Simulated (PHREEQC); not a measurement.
**Buffer with acid rinse or clean**

Solution A (0.00097 mol/kgw HF and 0.12 mol/kgw KOH) is mixed with solution B (0.048 mol/kgw HCl, 0.081 mol/kgw AlCl3 and 0.0044 mol/kgw KCl) at 25 °C; shares are by mass of water, 1 kg in all. O2 is buffered at 0.21 atm. CO2 from the air is kept out. No solid was allowed to form.

Equilibrium calculation in PHREEQC: ion-association model, wateq4f.dat.

Question: Predict pH, F- (mol/kgw) at share of solution B = 0.3, 1.

Answer: 
```
share of solution B    pH  F- (mol/kgw)
-------------------  ----  ------------
0.3                  6.29       9.82e-7
1                    1.44             0
```

Along this series the solution becomes supersaturated in solids that the run did not let form, among them Boehmite. Fluoro complexes past AlF4- and FeF3 are missing from the database.
